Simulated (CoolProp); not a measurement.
The fluid at 293.15 K and 11.9 MPa is throttled through a valve to 5.96 MPa with no heat exchange. The same conditions are run with several fluids, on thermodynamics alone (safety and materials aside).

Computed with CoolProp (reference Helmholtz-energy equation of state of each fluid (ammonia: Gao 2020; propane: Lemmon 2009; CHF3 (R23): Penoncello 2003; cis-2-butene: Lemmon 2005; isobutene: Lemmon 2005)).

| fluid | temperature change (K) | final density (kg/m³) |
|---|---|---|
| ammonia | ___ | 614 |
| propane | ___ | 511 |
| CHF3 (R23) | ___ | ___ |
| cis-2-butene | +2.2 | 627 |
| isobutene | ___ | ___ |

Problem. What belongs in the gaps?

Solution. 
- ammonia, temperature change (K): +0.7
- propane, temperature change (K): +1.3
- CHF3 (R23), temperature change (K): -4.0
- CHF3 (R23), final density (kg/m³): 962
- isobutene, temperature change (K): +2.0
- isobutene, final density (kg/m³): 602
